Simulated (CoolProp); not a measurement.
A single-stage vapour-compression cycle with the fluid: evaporating at 206.15 K (dew point), condensing at 261.15 K (bubble point), superheat 2 K, subcooling 0 K, compressor efficiency 0.9, no pressure losses. The same conditions are run with several fluids, on thermodynamics alone (safety and materials aside).

The numbers come from the reference Helmholtz-energy equation of state of each fluid (R1234yf: Lemmon 2022; ammonia: Gao 2020; C2F6 (R116): Lemmon 2006; fluoroethane (R161): Wu 2012; carbonyl sulfide: Lemmon 2006; ethylene: Smukala 2000) in CoolProp.

Rank R1234yf, ammonia, C2F6 (R116), fluoroethane (R161), carbonyl sulfide, ethylene by cooling COP, highest first.

fluoroethane (R161) (2.72), carbonyl sulfide (2.68), R1234yf (2.64), ammonia (2.51), ethylene (2.16), C2F6 (R116) (2.01)

```
fluid                pressure ratio  discharge temperature (K)  refrigerating effect (kJ/kg)  volumetric capacity (kJ/m³)
-------------------  --------------  -------------------------  ----------------------------  ---------------------------
R1234yf                        15.2                      278.4                           135                          122
ammonia                        19.8                      436.4                          1220                          164
C2F6 (R116)                    7.48                      265.7                          54.0                          816
fluoroethane (R161)            13.8                      324.3                           348                          204
carbonyl sulfide               10.4                      354.3                           255                          388
ethylene                       5.31                      314.0                           261                         2760
```
